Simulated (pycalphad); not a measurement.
## Phase fractions of Si-65.78Ti (wt.%)

All values are pycalphad results on the COST 507 light-alloy database (1999) (1 atm), not direct measurements. The data set is of 1999 and partly superseded. Phase fractions are per mole of atoms. Diffusion is slow at the low end, where real alloys seldom reach equilibrium.

```tsv
T (K)	liquid	SI3TI5	SI4TI5	SITI
2280	1.000	-	-	-
2200	0.799	0.201	-	-
2120	0.308	-	0.692	-
2040	0.232	-	0.768	-
1960	0.193	-	0.807	-
1880	0.168	-	0.832	-
1800	-	-	0.540	0.460
1720	-	-	0.540	0.460
1640	-	-	0.540	0.460
1560	-	-	0.540	0.460
1480	-	-	0.540	0.460
1400	-	-	0.540	0.460
1320	-	-	0.540	0.460
1240	-	-	0.540	0.460
1160	-	-	0.540	0.460
1080	-	-	0.540	0.460
1000	-	-	0.540	0.460
920	-	-	0.540	0.460
840	-	-	0.540	0.460
760	-	-	0.540	0.460
680	-	-	0.540	0.460
600	-	-	0.540	0.460
520	-	-	0.540	0.460
```

Database names, with the compositions (at.%) that they take in these runs: SI3TI5: Ti 60 Si 39; SI4TI5: Ti 56 Si 44; SITI: Si 50 Ti 50.
